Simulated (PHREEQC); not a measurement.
A solution holds 0.0022 mol/kgw TMAH and 0.00031 mol/kgw H4SiO4, at 20 °C. Closed to the air; pH follows from the charge balance.

All values are PHREEQC results (ion-association model, wateq4f.dat), not measurements.

Question: Give the saturation index SI = log(IAP/K) of SiO2(a) (SiO2), Chalcedony (SiO2), Quartz (SiO2), before anything precipitates. Which could form?

Answer: SiO2(a) -2.31; Chalcedony -1.45; Quartz -1.01. All of them are undersaturated. (pH 11.42.)

(CH3)4N+ isn't in the database: it is added as a free cation with an ion size of 4 Å.
